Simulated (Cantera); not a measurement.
# Equilibrium for silicon etching in halogen gases: Si + HBr + H₂

Feed: 1 mol Si, a varied amount of HBr, 1.8 mol H₂, equilibrated at 1275 K and 0.133 bar.

These are equilibrium values from Cantera (NASA tables, ideal gas, pure condensed phases), not measurements of a reactor. Candidate condensed phases: Br₂, Si; 19 gas species. The tables' values for SiBr₃ are old estimates; treat these amounts as uncertain. Equilibrium is a limit: real reactors are often held back by kinetics, nucleation or transport.

| n(HBr) (mol) | x H₂ | x HBr | x SiBr₄ | x SiBr₂ | x SiBr₃ | n Si(s) |
|---|---|---|---|---|---|---|
| 2.7 | 0.683 | 0.154 | 0.0787 | 0.0644 | 0.0104 | 0.331 |
| 3.4 | 0.661 | 0.157 | 0.0910 | 0.0693 | 0.0116 | 0.146 |
| 4.4 | 0.623 | 0.195 | 0.110 | 0.0512 | 0.0110 | 0 |
| 5.6 | 0.549 | 0.298 | 0.119 | 0.0209 | 0.00728 | 0 |
| 7.1 | 0.462 | 0.412 | 0.109 | 0.00845 | 0.00444 | 0 |
| 9.1 | 0.375 | 0.524 | 0.0926 | 0.00361 | 0.00267 | 0 |
| 12 | 0.293 | 0.628 | 0.0739 | 0.00156 | 0.00157 | 0 |
x: gas mole fraction; n: condensed amount in mol.

From 2.7 mol HBr to 3.4 mol HBr the condensed part is Si(s). From 4.4 mol HBr to 12 mol HBr nothing is condensed. The main Si-bearing gas is SiBr₄ throughout.
